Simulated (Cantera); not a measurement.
Input: 1 mol Fe, 18 mol CO, 18 mol NH₃, at 0.000320 bar.

These are equilibrium values from Cantera (NASA tables, ideal gas, pure condensed phases), not measurements of a reactor. Candidate condensed phases: C, C₆H₆, C₇H₈, C₈H₁₈, Fe, Fe(CO)₅, FeO, Fe(OH)₂, Fe(OH)₃, Fe₂O₃, Fe₃O₄, H₂O; 140 gas species. Condensed phases not in the tables: cementite and carbon dissolved in iron. Equilibrium is a limit: real reactors are often held back by kinetics, nucleation or transport.

x: gas mole fraction; n: condensed amount in mol.

```json
[
 {"T (°C)": "527", "x H₂": "0.501", "x CO": "0.327", "x N₂": "0.167", "x H": "1.15e-10", "x Fe": "<1e-12", "n C(graphite)": "0.242", "n Fe(α)": "1.00", "n Fe(γ)": "0"},
 {"T (°C)": "627", "x H₂": "0.500", "x CO": "0.333", "x N₂": "0.167", "x H": "4.62e-9", "x Fe": "<1e-12", "n C(graphite)": "0.0163", "n Fe(α)": "1.00", "n Fe(γ)": "0"},
 {"T (°C)": "727", "x H₂": "0.500", "x CO": "0.333", "x N₂": "0.167", "x H": "…", "x Fe": "…", "n C(graphite)": "0", "n Fe(α)": "1.00", "n Fe(γ)": "0"},
 {"T (°C)": "827", "x H₂": "0.500", "x CO": "0.333", "x N₂": "0.167", "x H": "1.02e-6", "x Fe": "3.94e-9", "n C(graphite)": "0", "n Fe(α)": "1.00", "n Fe(γ)": "0"},
 {"T (°C)": "927", "x H₂": "0.500", "x CO": "0.333", "x N₂": "0.167", "x H": "7.80e-6", "x Fe": "1.55e-7", "n C(graphite)": "0", "n Fe(α)": "0", "n Fe(γ)": "1.000"},
 {"T (°C)": "1027", "x H₂": "0.500", "x CO": "0.333", "x N₂": "0.167", "x H": "4.37e-5", "x Fe": "3.41e-6", "n C(graphite)": "0", "n Fe(α)": "0", "n Fe(γ)": "1.000"},
 {"T (°C)": "1127", "x H₂": "0.500", "x CO": "0.333", "x N₂": "0.167", "x H": "…", "x Fe": "…", "n C(graphite)": "0", "n Fe(α)": "0", "n Fe(γ)": "0.997"},
 {"T (°C)": "1227", "x H₂": "0.499", "x CO": "0.333", "x N₂": "0.167", "x H": "0.000695", "x Fe": "0.000469", "n C(graphite)": "0", "n Fe(α)": "0", "n Fe(γ)": "0.975"},
 {"T (°C)": "1327", "x H₂": "0.497", "x CO": "0.332", "x N₂": "0.166", "x H": "0.00214", "x Fe": "0.00343", "n C(graphite)": "0", "n Fe(α)": "0", "n Fe(γ)": "0.814"},
 {"T (°C)": "1427", "x H₂": "0.487", "x CO": "0.326", "x N₂": "0.163", "x H": "0.00575", "x Fe": "0.0181", "n C(graphite)": "0", "n Fe(α)": "0", "n Fe(γ)": "0"},
 {"T (°C)": "1527", "x H₂": "0.481", "x CO": "0.325", "x N₂": "0.162", "x H": "0.0139", "x Fe": "0.0181", "n C(graphite)": "0", "n Fe(α)": "0", "n Fe(γ)": "0"},
 {"T (°C)": "1627", "x H₂": "0.468", "x CO": "0.322", "x N₂": "0.161", "x H": "0.0304", "x Fe": "0.0179", "n C(graphite)": "0", "n Fe(α)": "0", "n Fe(γ)": "0"},
 {"T (°C)": "1727", "x H₂": "0.446", "x CO": "0.317", "x N₂": "0.159", "x H": "0.0607", "x Fe": "0.0176", "n C(graphite)": "0", "n Fe(α)": "0", "n Fe(γ)": "0"}
]
```

Some entries are withheld; supply them.


- 727, x H: 8.97e-8
- 727, x Fe: 4.65e-11
- 1127, x H: 0.000192
- 1127, x Fe: 4.79e-5
